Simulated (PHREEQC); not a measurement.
PHREEQC input (ion-association model, phreeqc.dat):

```
SOLUTION 1
  temp 25
  units mmol/kgw
  pH 7 charge
  Cl 13.6
  Zn 6.8
END
```

Output (species under 1e-08 mol/kgw left out):

```
Initial solution 1.

-----------------------------Solution composition------------------------------

	Elements           Molality       Moles

	Cl                1.360e-02   1.360e-02
	Zn                6.800e-03   6.800e-03

----------------------------Description of solution----------------------------

                                       pH  =   5.621      Charge balance
                                       pe  =   4.000
    Specific Conductance (µS/cm,  25°C)  = 1523
                        Density (g/cm³)  =   0.99789
                               Volume (L)  =   1.00304
                        Activity of water  =   1.000
                 Ionic strength (mol/kgw)  =   2.011e-02
                       Mass of water (kg)  =   1.000e+00
                 Total alkalinity (eq/kg)  =   1.477e-15
                       Temperature (°C)  =  25.00
                  Electrical balance (eq)  =   2.469e-14
 Percent error, 100*(Cat-|An|)/(Cat+|An|)  =   0.00
                               Iterations  =   6
                                  Total H  = 1.110124e+02
                                  Total O  = 5.550622e+01

----------------------------Distribution of species----------------------------

                                               Log       Log       Log    mole V
   Species          Molality    Activity  Molality  Activity     Gamma  cm³/mol

   H+              2.688e-06   2.391e-06    -5.571    -5.621    -0.051      0.00
   H2O             5.551e+01   9.997e-01     1.744    -0.000     0.000     18.07
Cl            1.360e-02
   Cl-             1.346e-02   1.168e-02    -1.871    -1.933    -0.062     18.18
   ZnCl+           1.402e-04   1.219e-04    -3.853    -3.914    -0.061    -13.89
   ZnCl2           1.484e-06   1.490e-06    -5.829    -5.827     0.002    102.03
   ZnOHCl          6.241e-07   6.270e-07    -6.205    -6.203     0.002     (0)
   ZnCl3-          2.247e-08   1.953e-08    -7.648    -7.709    -0.061     16.94
Zn            6.800e-03
   Zn+2            6.656e-03   3.877e-03    -2.177    -2.411    -0.235    -25.04
   ZnCl+           1.402e-04   1.219e-04    -3.853    -3.914    -0.061    -13.89
   ZnOH+           2.042e-06   1.778e-06    -5.690    -5.750    -0.060     (0)
   ZnCl2           1.484e-06   1.490e-06    -5.829    -5.827     0.002    102.03
   ZnOHCl          6.241e-07   6.270e-07    -6.205    -6.203     0.002     (0)
   ZnCl3-          2.247e-08   1.953e-08    -7.648    -7.709    -0.061     16.94

------------------------------Saturation indices-------------------------------

  Phase               SI** log IAP   log K(298 K,   1 atm)

  H2(g)           -19.29    -22.39   -3.10  H2
  H2O(g)           -1.50     -0.00    1.50  H2O
  O2(g)           -44.70    -47.59   -2.89  O2
  Zn(OH)2(e)       -2.67      8.83   11.50  Zn(OH)2

**For a gas, SI = log10(fugacity). Fugacity = pressure * phi / 1 atm.
  For ideal gases, phi = 1.
```

No solid was allowed to form. Species that the database lacks are ignored. Rows of some solids may be left out of the saturation table. The pe isn't typed and stays at its default of 4, so the indices of metals, sulfur and redox gases mean little.
